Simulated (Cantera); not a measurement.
## Stirred combustor or abatement burner

A perfectly stirred reactor is fed with C₂H₆ : O₂ : N₂ = 1 : 6.36 : 23.9 (molar parts), equivalence ratio 0.55, at 1000000 Pa; it is adiabatic with a 450 K inlet, and is followed from long to short residence time, starting on the burning branch (τ in s: 0.028, 0.013, 0.0057, 0.0025, 0.0011, 0.00051, 0.00023, 0.0001, 4.6e-05).

Detailed kinetics in Cantera: GRI-Mech 3.0 (53 species, 325 reactions).

```
τ (s)    T (K)    x C₂H₆    x O₂   x H₂O   x CH₂CO       x O   x CH₂O
-------  -----  --------  ------  ------  --------  --------  -------
0.028     1720   1.96e-6  0.0901  0.0942   4.12e-6   2.08e-5  5.45e-7
0.013     1718   3.47e-6  0.0902  0.0941   7.32e-6   3.17e-5  9.48e-7
0.0057    1714   6.35e-6  0.0904  0.0940   1.33e-5   5.08e-5  1.75e-6
0.0025    1708   1.16e-5  0.0907  0.0938   2.36e-5   8.12e-5  3.34e-6
0.0011    1696   2.17e-5  0.0914  0.0935   4.15e-5  0.000126  6.75e-6
0.00051   1676   4.16e-5  0.0926  0.0930   7.23e-5  0.000177  1.43e-5
0.00023   1614  0.000117  0.0968  0.0917  0.000172  0.000182  4.48e-5
0.00010    450    0.0320   0.203  <1e-12    <1e-12    <1e-12   <1e-12
4.6e-5     450    0.0320   0.203  <1e-12    <1e-12    <1e-12   <1e-12
```
x: mole fraction; the columns are a selection and need not sum to one.
